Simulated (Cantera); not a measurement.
Mixture: C₂H₄ : O₂ : N₂ = 1 : 2.5 : 9.4 (molar parts), equivalence ratio 1.2, at 10.0 bar, adiabatic and at constant pressure. Ignition delay is the time to a rise of 400 K.

Cantera simulation using GRI-Mech 3.0 (53 species, 325 reactions); the numbers are that mechanism's predictions, not measurements. GRI-Mech 3.0 was tuned for natural gas; its chemistry of ethylene as a main component is partial and can be far from experiment.

Q: What does this change do: pressure from 10.0 bar to 12.0 bar?

A: 
```
quantity                                                before       after
--------------------------------------------------  ----------  ----------
delay at 1150 K                                        3.30 ms     3.26 ms
delay at 1200 K                                       0.947 ms    0.984 ms
delay at 1250 K                                       0.283 ms    0.299 ms
delay at 1300 K                                        95.4 µs    0.101 ms
delay at 1350 K                                        35.6 µs     37.6 µs
delay at 1400 K                                        15.4 µs     15.8 µs
delay at 1450 K                                        8.35 µs     8.05 µs
apparent activation energy between 1350 and 1450 K  240 kJ/mol  250 kJ/mol
```
The pressure lies above the range GRI-Mech 3.0 was tuned for (to about 10 atm).

Q: What does this change do: 0.25 parts H2O added?

A: 
```json
[
 {"quantity": "delay at 1150 K", "before": "3.30 ms", "after": "1.99 ms"},
 {"quantity": "delay at 1200 K", "before": "0.947 ms", "after": "0.704 ms"},
 {"quantity": "delay at 1250 K", "before": "0.283 ms", "after": "0.245 ms"},
 {"quantity": "delay at 1300 K", "before": "95.4 µs", "after": "90.0 µs"},
 {"quantity": "delay at 1350 K", "before": "35.6 µs", "after": "35.5 µs"},
 {"quantity": "delay at 1400 K", "before": "15.4 µs", "after": "15.7 µs"},
 {"quantity": "delay at 1450 K", "before": "8.35 µs", "after": "8.40 µs"},
 {"quantity": "apparent activation energy between 1350 and 1450 K", "before": "240 kJ/mol", "after": "230 kJ/mol"}
]
```
